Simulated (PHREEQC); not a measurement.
Part of a PHREEQC output (ion-association model, phreeqc.dat) (species under 1e-09 mol/kgw left out):

```
Initial solution 1.

-----------------------------Solution composition------------------------------

	Elements           Molality       Moles

	Cl                8.530e-03   8.530e-03
	Mg                4.200e-03   4.200e-03
	Na                2.140e-04   2.140e-04
	S(6)              4.200e-05   4.200e-05

----------------------------Description of solution----------------------------

                                       pH  =   6.939      Charge balance
                                       pe  =   4.000
    Specific Conductance (µS/cm,  20°C)  = 884
                        Density (g/cm³)  =   0.99855
                               Volume (L)  =   1.00186
                        Activity of water  =   1.000
                 Ionic strength (mol/kgw)  =   1.281e-02
                       Mass of water (kg)  =   1.000e+00
                 Total alkalinity (eq/kg)  =   1.435e-17
                       Temperature (°C)  =  20.00
                  Electrical balance (eq)  =  -2.490e-12
 Percent error, 100*(Cat-|An|)/(Cat+|An|)  =  -0.00
                               Iterations  =   3
                                  Total H  = 1.110124e+02
                                  Total O  = 5.550638e+01

----------------------------Distribution of species----------------------------

                                               Log       Log       Log    mole V
   Species          Molality    Activity  Molality  Activity     Gamma  cm³/mol

   H+              1.270e-07   1.150e-07    -6.896    -6.939    -0.043      0.00
   OH-             6.687e-08   5.951e-08    -7.175    -7.225    -0.051     -4.24
   H2O             5.551e+01   9.998e-01     1.744    -0.000     0.000     18.05
Cl            8.530e-03
   Cl-             8.530e-03   7.598e-03    -2.069    -2.119    -0.050     17.98
Mg            4.200e-03
   Mg+2            4.189e-03   2.719e-03    -2.378    -2.566    -0.188    -21.40
   MgSO4           1.104e-05   1.108e-05    -4.957    -4.956     0.001      5.63
   MgOH+           6.030e-08   5.423e-08    -7.220    -7.266    -0.046     (0)
Na            2.140e-04
   Na+             2.140e-04   1.913e-04    -3.670    -3.718    -0.049     -1.64
   NaSO4-          2.052e-08   1.839e-08    -7.688    -7.736    -0.048     14.56
S(6)          4.200e-05
   SO4-2           3.094e-05   1.981e-05    -4.510    -4.703    -0.194     14.09
   MgSO4           1.104e-05   1.108e-05    -4.957    -4.956     0.001      5.63
   NaSO4-          2.052e-08   1.839e-08    -7.688    -7.736    -0.048     14.56

------------------------------Saturation indices-------------------------------

  Phase               SI** log IAP   log K(293 K,   1 atm)

  H2(g)           -21.92    -25.01   -3.09  H2
  H2O(g)           -1.63     -0.00    1.63  H2O
  Halite           -7.40     -5.84    1.57  NaCl
  O2(g)           -41.15    -44.01   -2.85  O2

**For a gas, SI = log10(fugacity). Fugacity = pressure * phi / 1 atm.
  For ideal gases, phi = 1.
```

Task: What share of the S does its main species hold, and what mean charge does dissolved S carry?

Result: SO4-2 holds 74 % of the S; over all its species the charge per S is -1.47.

No solid was allowed to form. Rows of some solids may be left out of the saturation table. The pe isn't typed and stays at its default of 4, so the indices of metals, sulfur and redox gases mean little.
